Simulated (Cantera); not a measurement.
Adiabatic ignition

An adiabatic, constant-volume homogeneous reactor starts with 6.10 % C₂H₄, 26.2 % O₂, 67.7 % N₂, equivalence ratio 0.70, at 1223 K and 1.00 bar.

Model: GRI-Mech 3.0 (53 species, 325 reactions), integrated in Cantera. GRI-Mech 3.0 was tuned for natural gas; its chemistry of ethylene as a main component is partial and can be far from experiment.

```
t (s)     T (K)  P (bar)  x C₂H₄    x O₂   x CO₂     x CH₄    x CH₂O   x CH₂
--------  -----  -------  ------  ------  ------  --------  --------  ------
6.00e-6    1223     1.00  0.0610   0.262  <1e-12    <1e-12  3.17e-12  <1e-12
2.14e-5    1223     1.00  0.0610   0.262  <1e-12  2.43e-12  5.02e-11  <1e-12
7.63e-5    1223     1.00  0.0610   0.262  <1e-12  5.53e-10   6.01e-9  <1e-12
0.000272   2922     2.51  <1e-12  0.0851  0.0734    <1e-12  3.03e-10  <1e-12
0.000971   2916     2.49  <1e-12  0.0767  0.0749    <1e-12  3.02e-10  <1e-12
0.00346    2914     2.49  <1e-12  0.0759  0.0750    <1e-12  3.01e-10  <1e-12
0.0124     2914     2.49  <1e-12  0.0759  0.0750    <1e-12  3.01e-10  <1e-12
0.0441     2914     2.49  <1e-12  0.0759  0.0750    <1e-12  3.01e-10  <1e-12
0.157      2914     2.49  <1e-12  0.0759  0.0750    <1e-12  3.01e-10  <1e-12
0.561      2914     2.49  <1e-12  0.0759  0.0750    <1e-12  3.01e-10  <1e-12
2.00       2914     2.49  <1e-12  0.0759  0.0750    <1e-12  3.01e-10  <1e-12
```
x: mole fraction; the columns are a selection and need not sum to one.

The time of steepest temperature rise is 0.214 ms, the temperature at 2.00 s is 2914 K and the equilibrium temperature comes out as 2914 K. The x(C₂H₄) at 2.00 s is <1e-12 (gas-phase equilibrium <1e-12) and the x(O₂) at 2.00 s is 0.0759 (gas-phase equilibrium 0.0759). The x(CO₂) at 2.00 s is 0.0750 (gas-phase equilibrium 0.0750).
